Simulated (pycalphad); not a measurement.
Computed with pycalphad from the COST 507 light-alloy database (1999), at 1 atm. The data set is of 1999 and partly superseded. Phase fractions are per mole of atoms. Diffusion is slow at the low end, where real alloys seldom reach equilibrium.

Task: Give the equilibrium state of Hf-3.66B (at.%) at 1927 °C.

Result: 
```
T = 2200.00 K, P = 101325 Pa, N = 1 mol of atoms
G = -170336 J/mol, H = 69467 J/mol, S = 109.00 J/(mol K)  (SER reference)
chemical potentials (J/mol): Hf -168542, B -217557
phase             fraction      x(Hf)       x(B)
BCC_A2              0.7784     0.9918     0.0082
LIQUID              0.2216     0.8638     0.1362
```

Task: Give the equilibrium state of Hf-3.66B (at.%) at 427 °C.

Result: HCP_A3, fraction 0.927, with <0.01 B at.%; BM, fraction 0.073, with 50.0 B at.%.

Database names, with the compositions (at.%) that they take in these runs: BM: Hf 50 B 50. BCC_A2 is bcc; HCP_A3 is hcp.
